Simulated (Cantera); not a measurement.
Input: 1 mol acetone, 2.1 mol H₂O, 1 mol H₂, at 2625 °C and 1000 Pa.

Equilibrium computed with Cantera from the NASA thermochemical tables; the gas is ideal and each condensed phase is pure. Candidate condensed phases: C, C₆H₆, C₇H₈, C₈H₁₈, H₂O; 110 gas species. The feed counts by its element totals alone. Equilibrium is a limit: real reactors are often held back by kinetics, nucleation or transport.

Base state: H 0.534, CO 0.240, H₂ 0.218, O 0.00299, H₂O 0.00263, OH 0.00197, CO₂ 0.000402, O₂ 1.43e-5 (mole fractions); condensed: gas only.

Question: What changes in the equilibrium state with this change: pressure from 1000 Pa to 13300 Pa?

Answer: 
```tsv
species	before	after
H₂	0.218	0.480
CO	0.240	0.293
H	0.534	0.217
O	0.00299	0.000300
O₂	1.43e-5	1.93e-6
H₂O	0.00263	0.00775
OH	0.00197	0.00107
```

Question: What changes in the equilibrium state with this change: pressure from 1000 Pa to 69.0 Pa?

Answer: 
```json
[
 {"species": "H", "before": "0.534", "after": "0.761"},
 {"species": "CO", "before": "0.240", "after": "0.202"},
 {"species": "H₂", "before": "0.218", "after": "0.0306"},
 {"species": "H₂O", "before": "0.00263", "after": "5.30e-5"},
 {"species": "CO₂", "before": "0.000402", "after": "4.87e-5"},
 {"species": "OH", "before": "0.00197", "after": "0.000403"}
]
```
